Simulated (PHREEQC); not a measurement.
PHREEQC input (ion-association model, phreeqc.dat):

```
SOLUTION 1
  temp 20
  units mol/kgw
  pH 7 charge
  F 0.0984
  N(-3) 0.0195
  Si 0.0081
  B 0.0027
  Cl 0.0043
END
```

Output (species under 1e-08 mol/kgw left out):

```
Initial solution 1.

-----------------------------Solution composition------------------------------

	Elements           Molality       Moles

	B                 2.700e-03   2.700e-03
	Cl                4.300e-03   4.300e-03
	F                 9.840e-02   9.840e-02
	N(-3)             1.950e-02   1.950e-02
	Si                8.100e-03   8.100e-03

----------------------------Description of solution----------------------------

                                       pH  =   2.140      Charge balance
                                       pe  =   4.000
    Specific Conductance (µS/cm,  20°C)  = 3874
                        Density (g/cm³)  =   0.99968
                               Volume (L)  =   1.00300
                        Activity of water  =   0.999
                 Ionic strength (mol/kgw)  =   3.594e-02
                       Mass of water (kg)  =   1.000e+00
                 Total alkalinity (eq/kg)  =  -8.320e-02
                       Temperature (°C)  =  20.00
                  Electrical balance (eq)  =  -7.940e-12
 Percent error, 100*(Cat-|An|)/(Cat+|An|)  =  -0.00
                               Iterations  =   9
                                  Total H  = 1.111332e+02
                                  Total O  = 5.550625e+01

----------------------------Distribution of species----------------------------

                                               Log       Log       Log    mole V
   Species          Molality    Activity  Molality  Activity     Gamma  cm³/mol

   H+              8.338e-03   7.237e-03    -2.079    -2.140    -0.061      0.00
   H2O             5.551e+01   9.986e-01     1.744    -0.001     0.000     18.05
B             2.700e-03
   BF4-            2.673e-03   2.248e-03    -2.573    -2.648    -0.075     (0)
   BF3OH-          2.614e-05   2.199e-05    -4.583    -4.658    -0.075     (0)
   BF2(OH)2-       8.712e-07   7.328e-07    -6.060    -6.135    -0.075     (0)
   H3BO3           2.081e-07   2.098e-07    -6.682    -6.678     0.004     38.83
Cl            4.300e-03
   Cl-             4.300e-03   3.596e-03    -2.367    -2.444    -0.078     18.05
F             9.840e-02
   HF              3.388e-02   3.416e-02    -1.470    -1.467     0.004     12.26
   SiF6-2          8.100e-03   4.129e-03    -2.092    -2.384    -0.293     42.80
   F-              4.124e-03   3.440e-03    -2.385    -2.463    -0.079     -1.24
   BF4-            2.673e-03   2.248e-03    -2.573    -2.648    -0.075     (0)
   HF2-            5.141e-04   4.324e-04    -3.289    -3.364    -0.075     21.95
   BF3OH-          2.614e-05   2.199e-05    -4.583    -4.658    -0.075     (0)
   BF2(OH)2-       8.712e-07   7.328e-07    -6.060    -6.135    -0.075     (0)
N(-3)         1.950e-02
   NH4+            1.950e-02   1.611e-02    -1.710    -1.793    -0.083     17.92
Si            8.100e-03
   SiF6-2          8.100e-03   4.129e-03    -2.092    -2.384    -0.293     42.80

------------------------------Saturation indices-------------------------------

  Phase               SI** log IAP   log K(293 K,   1 atm)

  Chalcedony       -5.82     -9.43   -3.61  SiO2
  H2(g)           -12.32    -15.41   -3.09  H2
  H2O(g)           -1.63     -0.00    1.63  H2O
  NH3(g)          -10.96     -9.05    1.90  NH3
  O2(g)           -60.35    -63.20   -2.85  O2
  Quartz           -5.37     -9.43   -4.06  SiO2
  SiO2(a)          -6.67     -9.43   -2.75  SiO2

**For a gas, SI = log10(fugacity). Fugacity = pressure * phi / 1 atm.
  For ideal gases, phi = 1.
```

Precipitation was switched off in this run. SiF6-2 is the database's only silicon fluoride. Real BF4- forms and hydrolyses slowly; the run takes it at equilibrium. Rows of some solids may be left out of the saturation table. The pe isn't typed and stays at its default of 4, so the indices of metals, sulfur and redox gases mean little. The printed conductance leaves out ions that have no diffusion coefficient in the database.
